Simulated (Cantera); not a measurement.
Input (Python, Cantera):

```python
import numpy as np
import cantera as ct

gas = ct.Solution("gri30.yaml")
gas.TPX = 725, 100000, {'C2H4': 1, 'O2': 6.52, 'N2': 24.5}
inlet = ct.Reservoir(gas, clone=True)
gas.equilibrate("HP")  # start burning
reactor = ct.IdealGasConstPressureReactor(gas, energy="on", clone=False)
exhaust = ct.Reservoir(gas, clone=True)
tau = [0.083, 0.036, 0.015, 0.0067, 0.0029, 0.0012, 0.00054, 0.00023, 0.0001, 4.3e-05, 1.9e-05][0]
for a, b in ((inlet, reactor), (reactor, exhaust)):
    ct.MassFlowController(a, b, mdot=lambda t: reactor.mass / tau)
net = ct.ReactorNet([reactor])
show = ['C2H4', 'O2', 'CO2', 'CH2CO', 'CH4']

rows = []
print(f"{'tau/s':>10s}{'T/K':>9s}" + "".join(f"{s:>11s}" for s in show))
for tau in [0.083, 0.036, 0.015, 0.0067, 0.0029, 0.0012, 0.00054, 0.00023, 0.0001, 4.3e-05, 1.9e-05]:
    net.initial_time = 0.0
    net.advance(30 * tau)
    before = gas.X
    net.advance(40 * tau)
    drift = np.max(np.abs(gas.X - before) / (gas.X + 1e-9))
    rows.append([gas.T, *gas[show].X, drift])
    print(f"{tau:10.3e}{gas.T:9.1f}" + "".join(f"{x:11.3e}" for x in gas[show].X))
```

It prints:

```
     tau/s      T/K       C2H4         O2        CO2      CH2CO        CH4
 8.300e-02   1853.8  3.888e-06  1.096e-01  6.189e-02  2.434e-06  4.302e-08
 3.600e-02   1847.5  6.308e-06  1.096e-01  6.151e-02  4.318e-06  6.335e-08
 1.500e-02   1836.8  1.028e-05  1.096e-01  6.083e-02  7.599e-06  9.434e-08
 6.700e-03   1821.5  1.606e-05  1.097e-01  5.981e-02  1.242e-05  1.413e-07
 2.900e-03   1797.4  2.593e-05  1.099e-01  5.815e-02  2.017e-05  2.362e-07
 1.200e-03   1760.0  4.487e-05  1.105e-01  5.540e-02  3.309e-05  4.806e-07
 5.400e-04   1712.7  7.923e-05  1.117e-01  5.156e-02  5.244e-05  1.111e-06
 2.300e-04   1644.9  1.671e-04  1.147e-01  4.503e-02  9.215e-05  3.504e-06
 1.000e-04   1556.1  4.596e-04  1.210e-01  3.452e-02  1.965e-04  1.581e-05
 4.300e-05    725.0  3.123e-02  2.036e-01 -2.790e-17 -3.941e-18 -8.767e-19
 1.900e-05    725.0  3.123e-02  2.036e-01 -1.774e-19 -2.506e-20 -5.576e-21
```

Model: GRI-Mech 3.0 (53 species, 325 reactions), integrated in Cantera. GRI-Mech 3.0 was tuned for natural gas; its chemistry of ethylene as a main component is partial and can be far from experiment.
